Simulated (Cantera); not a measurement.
Source: NASA polynomial tables (part measured, part estimated), evaluated in Cantera. Values are per mole of reaction as written; species without (g) are pure solids or liquids, kept so even where they would boil at 1 bar.

2 F(g) + Sr → SrF2, with ΔH° = -1376.2 kJ and ΔS° = -290.1 J/K at 300 K.

Problem. How far is the shortcut ΔG° ≈ ΔH°(300 K) − T·ΔS°(300 K) from the full temperature-dependent value at 375, 525, 675, 825, 975 K?

Solution. 
```
T (K)  shortcut (kJ)  full (kJ)  difference (kJ)  difference in log10 K
-----  -------------  ---------  ---------------  ---------------------
375          -1267.4    -1267.3              0.0                   0.00
525          -1223.8    -1223.8              0.0                   0.00
675          -1180.3    -1180.5              0.2                  -0.02
825          -1136.8    -1137.4              0.6                  -0.04
975          -1093.3    -1094.4              1.1                  -0.06
```
The shortcut ignores the heat-capacity change of the reaction.
